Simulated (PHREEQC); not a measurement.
A solution holds 34 mmol/kgw CdCl2, 2.9 mmol/kgw CaCl2, 170 mmol/kgw H2SO4 and 42 mmol/kgw NaCl, at 20 °C. Closed to the air; pH follows from the charge balance.

Equilibrium calculation in PHREEQC: ion-association model, wateq4f.dat.

Q: Give the saturation index SI = log(IAP/K) of Gypsum (CaSO4:2H2O), Halite (NaCl), before anything precipitates. Which could form?

A: Gypsum -0.93; Halite -4.31. All of them are undersaturated. (pH 0.80.)
